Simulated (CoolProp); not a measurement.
A single-stage vapour-compression cycle with the fluid: evaporating at 313.15 K (dew point), condensing at 374.15 K (bubble point), superheat 5 K, subcooling 8 K, compressor efficiency 0.75, no pressure losses. The same conditions are run with several fluids, on thermodynamics alone (safety and materials aside).

Computed with CoolProp (reference Helmholtz-energy equation of state of each fluid (R236EA: Rui 2013; R1234ze(Z): Akasaka 2019; R113: Marx 1992; 1,2-dichloroethane: Thol 2015; R365MFC: Lemmon 2016; R11: Jacobsen 1992)).

Rank R236EA, R1234ze(Z), R113, 1,2-dichloroethane, R365MFC, R11 by cooling COP, highest first.

1,2-dichloroethane (3.42), R11 (3.21), R113 (3.08), R1234ze(Z) (2.91), R365MFC (2.89), R236EA (2.59)

| fluid | pressure ratio | discharge temperature (K) | refrigerating effect (kJ/kg) | volumetric capacity (kJ/m³) |
|---|---|---|---|---|
| R236EA | 4.77 | 374.2 | 80.0 | 1720 |
| R1234ze(Z) | 4.76 | 384.5 | 126 | 1740 |
| R113 | 5.71 | 374.1 | 99.1 | 567 |
| 1,2-dichloroethane | 8.24 | 413.2 | 280 | 218 |
| R365MFC | 5.98 | 374.2 | 115 | 679 |
| R11 | 4.83 | 394.2 | 129 | 1230 |

The compression ends wet for: R236EA; R113; R365MFC.
